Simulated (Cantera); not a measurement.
Input: 1 mol Ti, 42 mol NH3, held at 1923 K and 0.0100 bar.

Method: chemical equilibrium by Gibbs-energy minimisation in Cantera with the NASA 1993 tables (ideal gas, pure condensed phases). Candidate condensed phases: Ti, TiN; 10 gas species. TiN: taken at fixed stoichiometry. Equilibrium is a limit: real reactors are often held back by kinetics, nucleation or transport.

Base state: H2 0.747, N2 0.245, H 0.00814 (mole fractions); condensed: TiN(s).

Problem. What changes in the equilibrium state with this change: temperature from 1923 K to 1825 K?

Solution. 
```csv
species,before,after
H2,0.747,0.751
N2,0.245,0.245
H,0.00814,0.00382
"TiN(s), mol",1.000,1.000
```

Problem. What changes in the equilibrium state with this change: Ti replaced by TiCl4?

Solution. 
```tsv
species	before	after
H2	0.747	0.707
N2	0.245	0.239
HCl	0	0.0458
TiCl2	0	0.000151
Cl	0	0.000386
TiCl3	0	3.77e-5
H	0.00814	0.00792
TiN(s), mol	1.000	0.983
```
The tables' values for TiCl2 are old estimates; treat these amounts as uncertain. Further candidate phases: NH4Cl, TiCl2, TiCl3, TiCl4.

Problem. What changes in the equilibrium state with this change: temperature from 1923 K to 2150 K?

Solution. 
| species | before | after |
|---|---|---|
| H2 | 0.747 | 0.723 |
| N2 | 0.245 | 0.241 |
| H | 0.00814 | 0.0359 |
| Ti | 3.86e-7 | 7.01e-5 |
| TiN(s), mol | 1.000 | 0.994 |
